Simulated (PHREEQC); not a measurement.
Solution (25 °C): 0.12 mol KHCO3, 0.00059 mol Na2HPO4 and 0.68 mol NaCl per kg of water. Closed to the air; pH follows from the charge balance.

Computed with PHREEQC (ion-association model, wateq4f.dat).

```csv
quantity,before,after
pH,7.68,8.02
ionic strength (mol/kgw),0.786,0.188
HCO3- (mol/kgw),0.0999,0.114
NaHCO3 (mol/kgw),0.0147,0.00228
NaCO3- (mol/kgw),0.00197,0.000511
SI of Nahcolite (NaHCO3),-0.96,-1.82
SI of Natron (Na2CO3:10H2O),-3.29,-4.71
```

Task: Name the change that produced these shifts.
A. 0.0098 mol/kgw HBr added
B. Na2HPO4 from 0.00059 to 0.000885 mol/kgw
C. NaCl left out
D. NaCl from 0.68 to 0.068 mol/kgw
E. 0.014 mol/kgw Na2SeO3 added

Result: D, NaCl from 0.68 to 0.068 mol/kgw

This is a speciation only: nothing precipitates in the calculation. The ionic strength passes 0.7 mol/kgw, the rough limit of the ion-association models, in before. H3PO4, which wateq4f.dat lacks, is added to it with the constant of phreeqc.dat.
